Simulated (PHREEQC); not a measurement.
A made-up water analysis in mmol/kgw, 25 °C, pH 8.07, pe 0.5: Na 7.39; K 1.29; Ca 3.59; Mg 9.31; Cl 14; S(6) 10.3; Alkalinity (meq/kgw) 1.26; Ba 0.02; Zn 0.0104; Si 0.0109; Mn(2) 0.0464; Sr 0.211.

Valence states are taken as typed.

The numbers come from PHREEQC with the ion-association model, phreeqc.dat.

ionic strength: 0.0450 mol/kgw
specific conductance: 3040 µS/cm
charge-balance error: -1.4 %

```tsv
species	molality	activity	log γ
Cl-	0.0140	0.0115	-0.086
Na+	0.00727	0.00604	-0.081
SO4-2	0.00680	0.00324	-0.323
Mg+2	0.00674	0.00335	-0.304
Ca+2	0.00279	0.00136	-0.314
MgSO4	0.00251	0.00254	0.005
K+	0.00126	0.00103	-0.086
```

No solid was allowed to form. The solution is supersaturated, for example in Barite, Rhodochrosite, so a real one may precipitate; this is no full list. The database's zinc carbonate complexes are estimates, stronger than later reviews accept.
